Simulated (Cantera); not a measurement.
A Cantera script and its output.

```python
import numpy as np
import cantera as ct

gas = ct.Solution("gri30.yaml")
gas.TPX = 1223, 101325, {'C2H6': 0.0059, 'O2': 0.0029, 'N2': 1}
reactor = ct.IdealGasConstPressureReactor(gas, energy="off", clone=False)
net = ct.ReactorNet([reactor])
net.rtol, net.atol = 1e-08, 1e-18
show = ['C2H6', 'O2', 'C2H', 'H2O', 'HCN', 'H2O2']
times = np.geomspace(1e-06, 10, 10)

steps = ct.SolutionArray(gas, extra=["t"])
rows = []
print(f"{'t/s':>10s}{'T/K':>9s}{'P/Pa':>11s}" + "".join(f"{s:>11s}" for s in show))
for t in times:
    while net.time < t:
        t_next = net.step()
        steps.append(gas.state, t=t_next)
    rows.append([np.interp(t, steps.t, y) for y in (steps.T, steps.P, *steps(*show).X.T)])
    print(f"{t:10.3e}{rows[-1][0]:9.1f}{rows[-1][1]:11.4g}" + "".join(f"{x:11.3e}" for x in rows[-1][2:]))
rate = np.gradient(steps.T, steps.t)
print("integrator steps:", len(steps.t))
if steps.T.max() > steps.T[0] + 200:
    print(f"time of steepest temperature rise: {steps.t[rate.argmax()]:.4e} s")
gas.TPX = 1223, 101325, {'C2H6': 0.0059, 'O2': 0.0029, 'N2': 1}
gas.equilibrate("TP")
print(f"equilibrium (TP): T = {gas.T:.1f} K  " + "  ".join(f"{s} {gas[s].X[0]:.3e}" for s in show))
```

Output:

```
       t/s      T/K       P/Pa       C2H6         O2        C2H        H2O        HCN       H2O2
 1.000e-06   1223.0  1.013e+05  5.849e-03  2.875e-03  1.864e-33  3.487e-14  1.549e-23  4.529e-26
 5.995e-06   1223.0  1.013e+05  5.848e-03  2.875e-03  4.890e-29  5.309e-12  1.095e-21  1.304e-21
 3.594e-05   1223.0  1.013e+05  5.848e-03  2.875e-03  3.878e-24  7.180e-10  7.567e-20  1.258e-16
 2.154e-04   1223.0  1.013e+05  5.843e-03  2.874e-03  1.619e-18  1.453e-07  7.662e-16  1.699e-11
 1.292e-03   1223.0  1.013e+05  5.515e-03  2.851e-03  3.121e-13  2.841e-05  6.333e-12  5.338e-08
 7.743e-03   1223.0  1.013e+05  2.156e-03  2.358e-03  8.917e-11  5.170e-04  6.292e-10  6.378e-08
 4.642e-02   1223.0  1.013e+05  3.603e-05  3.746e-04  1.374e-10  1.714e-03  1.862e-08  1.772e-09
 2.783e-01   1223.0  1.013e+05  5.643e-06  7.210e-05  3.199e-11  1.868e-03  2.096e-08  1.734e-10
 1.668e+00   1223.0  1.013e+05  1.094e-06  1.273e-05  8.399e-12  1.894e-03  2.111e-08  1.333e-11
 1.000e+01   1223.0  1.013e+05  2.784e-07  9.450e-07  2.883e-12  1.892e-03  2.114e-08  4.205e-13
integrator steps: 1677
equilibrium (TP): T = 1223.0 K  C2H6 3.121e-08  O2 6.394e-29  C2H 1.033e-13  H2O 5.244e-09  HCN 4.791e-03  H2O2 1.238e-30
```

Detailed kinetics in Cantera: GRI-Mech 3.0 (53 species, 325 reactions). GRI-Mech 3.0 stops at C3 and has no aromatics, soot or wall deposition, so with more carbon than oxygen in the feed, carbon stays in small species such as C2H2 where larger ones or solid carbon would form.
